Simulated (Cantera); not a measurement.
A closed system holds: 1 mol Si, 1.6 mol HBr, 0.33 mol N2, held at 1.30 mbar.

Method: chemical equilibrium by Gibbs-energy minimisation in Cantera with the NASA 1993 tables (ideal gas, pure condensed phases). Candidate condensed phases: Br2, Si, Si3N4; 28 gas species. N2 is the only nitrogen source here; it is nearly inert below about 1500 K, so the nitride shown seldom forms there in practice. Mutual solubility and eutectic melting of coexisting phases are not modelled. Kinetics and transport are ignored.

### Question
Which condensed phases are stable at each of these points (T (K)): 948, 998, 1048, 1098, 1148, 1198, 1248?

### Answer
```csv
T (K),condensed phases,Si condensed (%)
948,Si(s) + Si3N4(s),61.6
998,Si(s) + Si3N4(s),61.7
1048,Si(s) + Si3N4(s),61.1
1098,Si(s) + Si3N4(s),59.0
1148,Si(s) + Si3N4(s),55.1
1198,Si(s) + Si3N4(s),50.2
1248,Si3N4(s),49.5
```

From 948 K to 1198 K the condensed part is Si(s) + Si3N4(s). At 1248 K the condensed part is Si3N4(s).
